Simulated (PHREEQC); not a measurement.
PHREEQC input (ion-association model, phreeqc.dat):

```
SOLUTION 1
  temp 86
  units mmol/kgw
  pH 7 charge
  S(-2) 20
  Na 40
END
```

Output (species under 1e-12 mol/kgw left out):

```
Initial solution 1.

-----------------------------Solution composition------------------------------

	Elements           Molality       Moles

	Na                4.000e-02   4.000e-02
	S(-2)             2.000e-02   2.000e-02

----------------------------Description of solution----------------------------

                                       pH  =  10.577      Charge balance
                                       pe  =   4.000
    Specific Conductance (µS/cm,  86°C)  = 15249
                        Density (g/cm³)  =   0.96949
                               Volume (L)  =   1.03338
                        Activity of water  =   0.999
                 Ionic strength (mol/kgw)  =   4.422e-02
                       Mass of water (kg)  =   1.000e+00
                 Total alkalinity (eq/kg)  =   4.000e-02
                       Temperature (°C)  =  86.00
                  Electrical balance (eq)  =  -2.059e-10
 Percent error, 100*(Cat-|An|)/(Cat+|An|)  =  -0.00
                               Iterations  =   9
                                  Total H  = 1.110440e+02
                                  Total O  = 5.552200e+01

----------------------------Distribution of species----------------------------

                                               Log       Log       Log    mole V
   Species          Molality    Activity  Molality  Activity     Gamma  cm³/mol

   OH-             1.578e-02   1.261e-02    -1.802    -1.899    -0.097     -4.62
   H+              3.139e-11   2.646e-11   -10.503   -10.577    -0.074      0.00
   H2O             5.551e+01   9.987e-01     1.744    -0.001     0.000     18.61
Na            4.000e-02
   Na+             4.000e-02   3.246e-02    -1.398    -1.489    -0.091      0.42
O(0)          2.021e-11
   O2              1.010e-11   1.021e-11   -10.996   -10.991     0.004     33.39
S(-2)         2.000e-02
   HS-             1.578e-02   1.260e-02    -1.802    -1.899    -0.097     20.77
   S-2             4.222e-03   1.846e-03    -2.375    -2.734    -0.359     (0)
   H2S             1.117e-06   1.128e-06    -5.952    -5.948     0.004     37.29

------------------------------Saturation indices-------------------------------

  Phase               SI** log IAP   log K(359 K,   1 atm)

  H2(g)           -29.40    -32.52   -3.12  H2
  H2O(g)           -0.23     -0.00    0.23  H2O
  H2S(g)           -4.54    -12.48   -7.93  H2S
  O2(g)            -7.88    -10.99   -3.11  O2
  Sulfur           19.51     23.21    3.70  S

**For a gas, SI = log10(fugacity). Fugacity = pressure * phi / 1 atm.
  For ideal gases, phi = 1.
```

No solid was allowed to form. With this much S-2 the pH rests on the database's HS-/S-2 constant; if that pK is higher, the solution is more alkaline. Away from 25 °C the constants follow the database's enthalpies or fits; those with neither stay at their 25 °C values. The database's pK near 12.9 for HS-/S-2 is now thought far too low, so its S-2 is overstated. Rows of some solids may be left out of the saturation table. The pe isn't typed and stays at its default of 4, so the indices of metals, sulfur and redox gases mean little. Solids whose constants lack an enthalpy keep their 25 °C log K in the table.
